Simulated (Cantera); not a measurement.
# Stirred combustor or abatement burner

A perfectly stirred reactor is fed with C2H4 : O2 : N2 : CO2 = 1 : 7.14 : 26.9 : 0.39 (molar parts), equivalence ratio 0.42, at 6.00 bar; it is adiabatic with a 575 K inlet, and is followed from long to short residence time, starting on the burning branch (τ in s: 0.044, 0.022, 0.011, 0.0055, 0.0028, 0.0014, 0.00069, 0.00035, 0.00017, 8.7e-05, 4.3e-05, 2.2e-05, 1.1e-05).

Cantera simulation using GRI-Mech 3.0 (53 species, 325 reactions); the numbers are that mechanism's predictions, not measurements. GRI-Mech 3.0 was tuned for natural gas; its chemistry of ethylene as a main component is partial and can be far from experiment.

```json
[
 {"τ (s)": "0.044", "T (K)": "1630", "x C2H4": "9.28e-6", "x O2": "0.117", "x CH2CO": "5.90e-6", "x H2O2": "1.15e-7", "x C2H": "3.17e-10"},
 {"τ (s)": "0.022", "T (K)": "1628", "x C2H4": "1.44e-5", "x O2": "0.117", "x CH2CO": "9.44e-6", "x H2O2": "1.59e-7", "x C2H": "4.94e-10"},
 {"τ (s)": "0.011", "T (K)": "1624", "x C2H4": "2.22e-5", "x O2": "0.117", "x CH2CO": "1.50e-5", "x H2O2": "2.20e-7", "x C2H": "7.47e-10"},
 {"τ (s)": "0.0055", "T (K)": "1620", "x C2H4": "3.40e-5", "x O2": "0.117", "x CH2CO": "2.36e-5", "x H2O2": "3.02e-7", "x C2H": "1.09e-9"},
 {"τ (s)": "0.0028", "T (K)": "1612", "x C2H4": "5.15e-5", "x O2": "0.118", "x CH2CO": "3.68e-5", "x H2O2": "4.11e-7", "x C2H": "1.52e-9"},
 {"τ (s)": "0.0014", "T (K)": "1600", "x C2H4": "8.00e-5", "x O2": "0.118", "x CH2CO": "5.81e-5", "x H2O2": "5.71e-7", "x C2H": "2.04e-9"},
 {"τ (s)": "0.00069", "T (K)": "1578", "x C2H4": "0.000131", "x O2": "0.120", "x CH2CO": "9.46e-5", "x H2O2": "8.34e-7", "x C2H": "2.57e-9"},
 {"τ (s)": "0.00035", "T (K)": "1539", "x C2H4": "0.000239", "x O2": "0.122", "x CH2CO": "0.000165", "x H2O2": "1.40e-6", "x C2H": "2.83e-9"},
 {"τ (s)": "0.00017", "T (K)": "575", "x C2H4": "0.0282", "x O2": "0.202", "x CH2CO": "<1e-12", "x H2O2": "<1e-12", "x C2H": "<1e-12"},
 {"τ (s)": "8.7e-5", "T (K)": "575", "x C2H4": "0.0282", "x O2": "0.202", "x CH2CO": "<1e-12", "x H2O2": "<1e-12", "x C2H": "<1e-12"},
 {"τ (s)": "4.3e-5", "T (K)": "575", "x C2H4": "0.0282", "x O2": "0.202", "x CH2CO": "<1e-12", "x H2O2": "<1e-12", "x C2H": "<1e-12"},
 {"τ (s)": "2.2e-5", "T (K)": "575", "x C2H4": "0.0282", "x O2": "0.202", "x CH2CO": "<1e-12", "x H2O2": "<1e-12", "x C2H": "<1e-12"},
 {"τ (s)": "1.1e-5", "T (K)": "575", "x C2H4": "0.0282", "x O2": "0.202", "x CH2CO": "<1e-12", "x H2O2": "<1e-12", "x C2H": "<1e-12"}
]
```
x: mole fraction; the columns are a selection and need not sum to one.
